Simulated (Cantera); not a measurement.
An adiabatic, constant-pressure homogeneous reactor starts with C2H4 : O2 : N2 = 1 : 3 : 11.3 (molar parts), equivalence ratio 1.0, at 1600 K and 1.00 bar. Integrator tolerance rtol = 1e-08.

Cantera simulation using GRI-Mech 3.0 (53 species, 325 reactions); the numbers are that mechanism's predictions, not measurements. GRI-Mech 3.0 was tuned for natural gas; its chemistry of ethylene as a main component is partial and can be far from experiment.

Task: What does this change do: pressure from 1.00 bar to 19.0 bar?

Result: 
```tsv
quantity	before	after
time of steepest temperature rise	24.0 µs	2.26 µs
temperature at 0.600 s	2843 K	3078 K
equilibrium temperature	2843 K	3078 K
x(C2H4) at 0.600 s	<1e-12 (gas-phase equilibrium <1e-12)	<1e-12 (gas-phase equilibrium <1e-12)
x(O2) at 0.600 s	0.0260 (gas-phase equilibrium 0.0260)	0.0188 (gas-phase equilibrium 0.0188)
x(CH3) at 0.600 s	<1e-12 (gas-phase equilibrium <1e-12)	<1e-12 (gas-phase equilibrium <1e-12)
x(CH2O) at 0.600 s	3.88e-10 (gas-phase equilibrium 3.88e-10)	4.17e-9 (gas-phase equilibrium 4.17e-9)
x(NO) at 0.600 s	0.0129 (gas-phase equilibrium 0.0129)	0.0148 (gas-phase equilibrium 0.0148)
```
The pressure lies above the range GRI-Mech 3.0 was tuned for (to about 10 atm). Above 3000 K some thermodynamic fits are extrapolated.
